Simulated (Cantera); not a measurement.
Cantera run:

```python
import numpy as np
import cantera as ct

gas_names = [...]  # 139 gases of nasa_gas.yaml made of C, Cu, H, N, O
cond_names = """
    C(gr) C6H6(L) C7H8(L) C8H18(L),n-octa Cu(cr) Cu(L) CuO(s) CuO2H2(s) Cu2O(s) Cu2O(L) H2O(s) H2O(L)
""".split()


# ... load() reads the species with a 1 bar reference pressure and builds the phases ...
atoms = {
    'Cu': {'Cu': 1},
    'NH3': {'N': 1, 'H': 3},
    'CO': {'C': 1, 'O': 1},
}
top_T = {'C(gr)': 4500, 'CuO(s)': 1390}  # K; cautious upper limits of use, not melting points


# ... equilibrate(T, P, feed) seeds the gas with the atoms and calls Mixture.equilibrate('TP', solver="vcs", rtol=1e-11, max_steps=5000) ...
results = []
T = 1400  # K
P = 850000  # Pa
for m in [0.48, 0.93, 1.8, 3.5, 6.7, 13, 25, 48]:
    feed = {'Cu': 1, 'NH3': 0.86, 'CO': m}  # mol
    mix = equilibrate(T, P, feed)
    results.append((T, P, feed, dict(zip(mix.species_names, mix.species_moles))))

top = {s: max(r[3][s] / sum(r[3][g] for g in gas_names) for r in results) for s in gas_names}
cols = sorted((s for s in top if top[s] > 1e-06), key=lambda s: -top[s])[:9]
seen = [c for c in cond_names if any(r[3].get(c, 0) > 1e-12 for r in results)]
print("log10 of partial pressures in bar; condensed amounts in mol")
print(f"{'n(CO)':>10s}" + "".join(f"{s[:9]:>10s}" for s in cols + seen))
for T, P, feed, n in results:
    ng = sum(n[g] for g in gas_names)
    print(f"{feed['CO']:10.4g}" + "".join(f"{np.log10(max(n[s] / ng * P / 1e5, 1e-99)):10.3f}" for s in cols)
          + "".join(f"{n.get(c, 0):10.4g}" for c in seen))
```

It prints:

```
log10 of partial pressures in bar; condensed amounts in mol
     n(CO)        CO        H2        N2       CO2       CH4       H2O       NH3       HCN      C2H4     C(gr)     Cu(L)
      0.48     0.258     0.688     0.227    -2.034    -1.205    -1.267    -2.922    -3.063    -4.735         0         1
      0.93     0.469     0.605     0.146    -1.786    -1.196    -1.314    -3.088    -2.970    -4.550         0         1
       1.8     0.633     0.481     0.022    -1.499    -1.402    -1.314    -3.335    -3.052    -4.715   0.01614         1
       3.5     0.750     0.312    -0.149    -1.265    -1.741    -1.367    -3.675    -3.223    -5.055   0.04753         1
       6.7     0.824     0.105    -0.357    -1.117    -2.154    -1.500    -4.089    -3.430    -5.468   0.09832         1
        13     0.869    -0.137    -0.599    -1.027    -2.638    -1.696    -4.572    -3.672    -5.951    0.1906         1
        25     0.894    -0.395    -0.858    -0.977    -3.154    -1.929    -5.089    -3.931    -6.468    0.3609         1
        48     0.908    -0.664    -1.128    -0.950    -3.693    -2.185    -5.628    -4.200    -7.007    0.6838         1
```

Equilibrium computed with Cantera from the NASA thermochemical tables; the gas is ideal and each condensed phase is pure.
